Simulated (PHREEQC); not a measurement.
2.4 mol of Pyrite (FeS2) reacts with 1 kg of water at 25 °C by the database's rate law, with log area 0.4 (m² per mol), exponents 0.67, 0.5 (O2) and -0.11 (H+). Oxygen alone is held at its pressure in air (log pO2 = -0.68). CO2 from the air is kept out. No other solid was allowed to form.

The numbers come from PHREEQC with the ion-association model, phreeqc.dat.

```json
[
 {"time (s)": "12500", "pH": "4.16", "dissolved Fe (mol/kgw)": "2.51e-5", "dissolved S (mol/kgw)": "5.02e-5"},
 {"time (s)": "25000", "pH": "3.91", "dissolved Fe (mol/kgw)": "4.71e-5", "dissolved S (mol/kgw)": "9.42e-5"},
 {"time (s)": "37500", "pH": "3.77", "dissolved Fe (mol/kgw)": "6.81e-5", "dissolved S (mol/kgw)": "0.000136"},
 {"time (s)": "50000", "pH": "3.67", "dissolved Fe (mol/kgw)": "8.84e-5", "dissolved S (mol/kgw)": "0.000177"},
 {"time (s)": "75000", "pH": "3.53", "dissolved Fe (mol/kgw)": "0.000128", "dissolved S (mol/kgw)": "0.000256"},
 {"time (s)": "87500", "pH": "3.49", "dissolved Fe (mol/kgw)": "0.000147", "dissolved S (mol/kgw)": "0.000294"},
 {"time (s)": "100000", "pH": "3.44", "dissolved Fe (mol/kgw)": "0.000166", "dissolved S (mol/kgw)": "0.000332"},
 {"time (s)": "112500", "pH": "3.41", "dissolved Fe (mol/kgw)": "0.000185", "dissolved S (mol/kgw)": "0.000370"},
 {"time (s)": "125000", "pH": "3.38", "dissolved Fe (mol/kgw)": "0.000204", "dissolved S (mol/kgw)": "0.000408"},
 {"time (s)": "137500", "pH": "3.35", "dissolved Fe (mol/kgw)": "0.000222", "dissolved S (mol/kgw)": "0.000445"},
 {"time (s)": "162500", "pH": "3.30", "dissolved Fe (mol/kgw)": "0.000259", "dissolved S (mol/kgw)": "0.000518"},
 {"time (s)": "175000", "pH": "3.28", "dissolved Fe (mol/kgw)": "0.000277", "dissolved S (mol/kgw)": "0.000555"},
 {"time (s)": "187500", "pH": "3.26", "dissolved Fe (mol/kgw)": "0.000295", "dissolved S (mol/kgw)": "0.000591"},
 {"time (s)": "200000", "pH": "3.24", "dissolved Fe (mol/kgw)": "0.000314", "dissolved S (mol/kgw)": "0.000627"}
]
```

Along this series the solution becomes supersaturated in solids that the run did not let form, among them Fe(OH)3(a).
